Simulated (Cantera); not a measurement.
Cantera with NASA thermochemical tables; ideal gases at 1 bar, condensed phases pure. Values are per mole of reaction as written; species without (g) are pure solids or liquids, kept so even where they would boil at 1 bar.

N2O(g) + 2 Cr2N ⇌ O(g) + 4 CrN

```
T (K)  ΔH° (kJ)  ΔS° (J/K)  ΔG° (kJ)  log10 K
-----  --------  ---------  --------  -------
300       -50.4      -39.6     -38.6     6.71
948       -40.0      -16.0     -24.9     1.37
1048          …          …         …        …
1148      -41.0      -16.9     -21.6     0.98
1248      -42.1      -17.8     -19.9     0.83
1348      -43.5      -18.9     -18.0     0.70
1448      -45.3      -20.1     -16.1     0.58
1548          …          …         …        …
```

Task: Fill in the missing entries.

Result: 
- 1048, ΔH° (kJ): -40.3
- 1048, ΔS° (J/K): -16.3
- 1048, ΔG° (kJ): -23.3
- 1048, log10 K: 1.16
- 1548, ΔH° (kJ): -47.4
- 1548, ΔS° (J/K): -21.6
- 1548, ΔG° (kJ): -14.0
- 1548, log10 K: 0.47
